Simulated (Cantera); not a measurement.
Reactions in the system Hg-N-O

Cantera with NASA thermochemical tables; ideal gases at 1 bar, condensed phases pure. Values are per mole of reaction as written; species without (g) are pure solids or liquids, kept so even where they would boil at 1 bar.

NO(g) + Hg(g) ⇌ N(g) + HgO

```tsv
T (K)	ΔH° (kJ)	ΔS° (J/K)	ΔG° (kJ)	log10 K
300	229.3	-162.0	277.9	-48.38
473	232.3	-154.1	305.2	-33.71
523	233.4	-152.0	312.9	-31.25
573	234.5	-150.0	320.4	-29.21
623	235.6	-148.1	327.9	-27.49
673	236.8	-146.2	335.2	-26.02
723	238.0	-144.5	342.5	-24.74
773	239.2	-142.9	349.7	-23.63
823	240.5	-141.3	356.8	-22.64
873	241.7	-139.9	363.8	-21.77
923	243.0	-138.5	370.8	-20.98
```
